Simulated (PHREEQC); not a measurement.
Part of a PHREEQC output (ion-association model, phreeqc.dat) (species under 1e-09 mol/kgw left out):

```
Initial solution 1.

-----------------------------Solution composition------------------------------

	Elements           Molality       Moles

	Ca                1.570e-03   1.570e-03
	Cl                3.470e-03   3.470e-03
	K                 3.000e-04   3.000e-04
	Mg                3.990e-04   3.990e-04
	Na                5.920e-03   5.920e-03
	O(0)              1.610e-05   1.610e-05
	S(6)              4.360e-03   4.360e-03

----------------------------Description of solution----------------------------

                                       pH  =   2.970
                                       pe  =  10.200
    Specific Conductance (µS/cm,  20°C)  = 1400
                        Density (g/cm³)  =   0.99887
                               Volume (L)  =   1.00189
                        Activity of water  =   1.000
                 Ionic strength (mol/kgw)  =   1.605e-02
                       Mass of water (kg)  =   1.000e+00
                 Total alkalinity (eq/kg)  =  -1.433e-03
                       Temperature (°C)  =  20.00
                  Electrical balance (eq)  =  -5.986e-04
 Percent error, 100*(Cat-|An|)/(Cat+|An|)  =  -2.77
                               Iterations  =   4
                                  Total H  = 1.110139e+02
                                  Total O  = 5.552367e+01

---------------------------------Redox couples---------------------------------

	Redox couple             pe  Eh (volts)

	O(-2)/O(0)          17.6982      1.0294

----------------------------Distribution of species----------------------------

                                               Log       Log       Log    mole V
   Species          Molality    Activity  Molality  Activity     Gamma  cm³/mol

   H+              1.193e-03   1.072e-03    -2.923    -2.970    -0.047      0.00
   H2O             5.551e+01   9.997e-01     1.744    -0.000     0.000     18.05
Ca            1.570e-03
   Ca+2            1.268e-03   7.828e-04    -2.897    -3.106    -0.210    -17.93
   CaSO4           2.996e-04   3.007e-04    -3.524    -3.522     0.002      7.30
   CaHSO4+         2.241e-06   1.977e-06    -5.650    -5.704    -0.054     (0)
Cl            3.470e-03
   Cl-             3.470e-03   3.054e-03    -2.460    -2.515    -0.055     17.99
K             3.000e-04
   K+              2.958e-04   2.602e-04    -3.529    -3.585    -0.056      8.92
   KSO4-           4.235e-06   3.754e-06    -5.373    -5.426    -0.052     34.05
Mg            3.990e-04
   Mg+2            3.101e-04   1.933e-04    -3.508    -3.714    -0.205    -21.37
   MgSO4           8.886e-05   8.918e-05    -4.051    -4.050     0.002      5.63
Na            5.920e-03
   Na+             5.856e-03   5.178e-03    -2.232    -2.286    -0.053     -1.62
   NaSO4-          6.361e-05   5.639e-05    -4.196    -4.249    -0.052     14.68
O(0)          1.610e-05
   O2              8.050e-06   8.080e-06    -5.094    -5.093     0.002     29.98
S(6)          4.360e-03
   SO4-2           3.663e-03   2.244e-03    -2.436    -2.649    -0.213     14.14
   CaSO4           2.996e-04   3.007e-04    -3.524    -3.522     0.002      7.30
   HSO4-           2.381e-04   2.101e-04    -3.623    -3.678    -0.054     39.99
   MgSO4           8.886e-05   8.918e-05    -4.051    -4.050     0.002      5.63
   NaSO4-          6.361e-05   5.639e-05    -4.196    -4.249    -0.052     14.68
   KSO4-           4.235e-06   3.754e-06    -5.373    -5.426    -0.052     34.05
   CaHSO4+         2.241e-06   1.977e-06    -5.650    -5.704    -0.054     (0)

------------------------------Saturation indices-------------------------------

  Phase               SI** log IAP   log K(293 K,   1 atm)

  Gypsum           -1.17     -5.76   -4.58  CaSO4:2H2O
  H2(g)           -26.38    -29.47   -3.09  H2
  H2O(g)           -1.63     -0.00    1.63  H2O
  Halite           -6.37     -4.80    1.57  NaCl
  O2(g)            -2.24     -5.09   -2.85  O2
  Sylvite          -6.97     -6.10    0.87  KCl

**For a gas, SI = log10(fugacity). Fugacity = pressure * phi / 1 atm.
  For ideal gases, phi = 1.
```

**Question.** What share of the Mg does its main species hold, and what mean charge does dissolved Mg carry?

**Answer.** Mg+2 holds 78 % of the Mg; over all its species the charge per Mg is 1.55.

This is a speciation only: nothing precipitates in the calculation. Rows of some solids may be left out of the saturation table.
